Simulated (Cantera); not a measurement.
Standard-state values (1 bar) from the NASA 1993 polynomials, evaluated with Cantera. Values are per mole of reaction as written; species without (g) are pure solids or liquids, kept so even where they would boil at 1 bar.

2 Cl(g) + AlCl(g) ⇌ AlCl3

```json
[
 {"T (K)": "300", "ΔH° (kJ)": "-896.8", "ΔS° (J/K)": "-449.0", "ΔG° (kJ)": "-762.1", "log10 K": "132.68", "condensed phases": "AlCl3(s)"},
 {"T (K)": "423", "ΔH° (kJ)": "…", "ΔS° (J/K)": "…", "ΔG° (kJ)": "…", "log10 K": "…", "condensed phases": "AlCl3(s)"},
 {"T (K)": "448", "ΔH° (kJ)": "-894.1", "ΔS° (J/K)": "-442.0", "ΔG° (kJ)": "-696.1", "log10 K": "81.16", "condensed phases": "AlCl3(s)"},
 {"T (K)": "473", "ΔH° (kJ)": "-858.0", "ΔS° (J/K)": "-364.5", "ΔG° (kJ)": "-685.6", "log10 K": "75.72", "condensed phases": "AlCl3(l)"},
 {"T (K)": "498", "ΔH° (kJ)": "-856.9", "ΔS° (J/K)": "-362.2", "ΔG° (kJ)": "-676.6", "log10 K": "70.96", "condensed phases": "AlCl3(l)"},
 {"T (K)": "523", "ΔH° (kJ)": "…", "ΔS° (J/K)": "…", "ΔG° (kJ)": "…", "log10 K": "…", "condensed phases": "AlCl3(l)"},
 {"T (K)": "548", "ΔH° (kJ)": "…", "ΔS° (J/K)": "…", "ΔG° (kJ)": "…", "log10 K": "…", "condensed phases": "AlCl3(l)"},
 {"T (K)": "573", "ΔH° (kJ)": "-853.7", "ΔS° (J/K)": "-356.1", "ΔG° (kJ)": "-649.6", "log10 K": "59.22", "condensed phases": "AlCl3(l)"}
]
```

Problem. Fill in the missing entries.

Solution. 
- 423, ΔH° (kJ): -894.7
- 423, ΔS° (J/K): -443.3
- 423, ΔG° (kJ): -707.2
- 423, log10 K: 87.33
- 523, ΔH° (kJ): -855.9
- 523, ΔS° (J/K): -360.1
- 523, ΔG° (kJ): -667.5
- 523, log10 K: 66.67
- 548, ΔH° (kJ): -854.8
- 548, ΔS° (J/K): -358.1
- 548, ΔG° (kJ): -658.5
- 548, log10 K: 62.77
